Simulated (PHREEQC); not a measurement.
A solution holds 0.09 mol NH3, 0.0051 mol Na2SiO3 and 0.0015 mol K3PO4 per kg of water, at 25 °C. Closed to the air; pH follows from the charge balance.

Equilibrium calculation in PHREEQC: ion-association model, phreeqc.dat.

Give the saturation index SI = log(IAP/K) of SiO2(a) (SiO2), Quartz (SiO2), Chalcedony (SiO2), before anything precipitates. Which could form?

SiO2(a) -1.57; Quartz -0.30; Chalcedony -0.73. All of them are undersaturated. (pH 11.73.)

A positive SI says that a solid can form, not how fast.
